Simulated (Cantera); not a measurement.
An adiabatic, constant-volume homogeneous reactor starts with C₂H₄ : O₂ : N₂ = 1 : 9.68 : 36.4 (molar parts), at 1800 K and 1.00 atm. Integrator tolerance rtol = 1e-08.

Cantera simulation using GRI-Mech 3.0 (53 species, 325 reactions); the numbers are that mechanism's predictions, not measurements. GRI-Mech 3.0 was tuned for natural gas; its chemistry of ethylene as a main component is partial and can be far from experiment.

Question: What does this change do: initial temperature 1800 to 1723 K?

Answer: 
```csv
quantity,before,after
time of steepest temperature rise,17.8 µs,22.4 µs
temperature at 0.600 s,2546 K,2501 K
equilibrium temperature,2546 K,2501 K
x(C₂H₄) at 0.600 s,<1e-12 (gas-phase equilibrium <1e-12),<1e-12 (gas-phase equilibrium <1e-12)
x(O₂) at 0.600 s,0.129 (gas-phase equilibrium 0.129),0.130 (gas-phase equilibrium 0.130)
x(C₂H) at 0.600 s,<1e-12 (gas-phase equilibrium <1e-12),<1e-12 (gas-phase equilibrium <1e-12)
x(HCO) at 0.600 s,5.19e-10 (gas-phase equilibrium 5.19e-10),3.31e-10 (gas-phase equilibrium 3.31e-10)
x(H₂O) at 0.600 s,0.0371 (gas-phase equilibrium 0.0371),0.0379 (gas-phase equilibrium 0.0379)
```

Question: What does this change do: C2H4 1 to 0.53 parts?

Answer: 
```json
[
 {"quantity": "time of steepest temperature rise", "before": "17.8 µs", "after": "24.2 µs"},
 {"quantity": "temperature at 0.600 s", "before": "2546 K", "after": "2252 K"},
 {"quantity": "equilibrium temperature", "before": "2546 K", "after": "2252 K"},
 {"quantity": "x(C₂H₄) at 0.600 s", "before": "<1e-12 (gas-phase equilibrium <1e-12)", "after": "<1e-12 (gas-phase equilibrium <1e-12)"},
 {"quantity": "x(O₂) at 0.600 s", "before": "0.129 (gas-phase equilibrium 0.129)", "after": "0.166 (gas-phase equilibrium 0.166)"},
 {"quantity": "x(C₂H) at 0.600 s", "before": "<1e-12 (gas-phase equilibrium <1e-12)", "after": "<1e-12 (gas-phase equilibrium <1e-12)"},
 {"quantity": "x(HCO) at 0.600 s", "before": "5.19e-10 (gas-phase equilibrium 5.19e-10)", "after": "6.52e-12 (gas-phase equilibrium 6.51e-12)"},
 {"quantity": "x(H₂O) at 0.600 s", "before": "0.0371 (gas-phase equilibrium 0.0371)", "after": "0.0213 (gas-phase equilibrium 0.0213)"}
]
```

Question: What does this change do: C2H4 1 to 1.9 parts?

Answer: 
```json
[
 {"quantity": "time of steepest temperature rise", "before": "17.8 µs", "after": "14.0 µs"},
 {"quantity": "temperature at 0.600 s", "before": "2546 K", "after": "2856 K"},
 {"quantity": "equilibrium temperature", "before": "2546 K", "after": "2856 K"},
 {"quantity": "x(C₂H₄) at 0.600 s", "before": "<1e-12 (gas-phase equilibrium <1e-12)", "after": "<1e-12 (gas-phase equilibrium <1e-12)"},
 {"quantity": "x(O₂) at 0.600 s", "before": "0.129 (gas-phase equilibrium 0.129)", "after": "0.0740 (gas-phase equilibrium 0.0740)"},
 {"quantity": "x(C₂H) at 0.600 s", "before": "<1e-12 (gas-phase equilibrium <1e-12)", "after": "<1e-12 (gas-phase equilibrium <1e-12)"},
 {"quantity": "x(HCO) at 0.600 s", "before": "5.19e-10 (gas-phase equilibrium 5.19e-10)", "after": "2.12e-8 (gas-phase equilibrium 2.12e-8)"},
 {"quantity": "x(H₂O) at 0.600 s", "before": "0.0371 (gas-phase equilibrium 0.0371)", "after": "0.0594 (gas-phase equilibrium 0.0594)"}
]
```
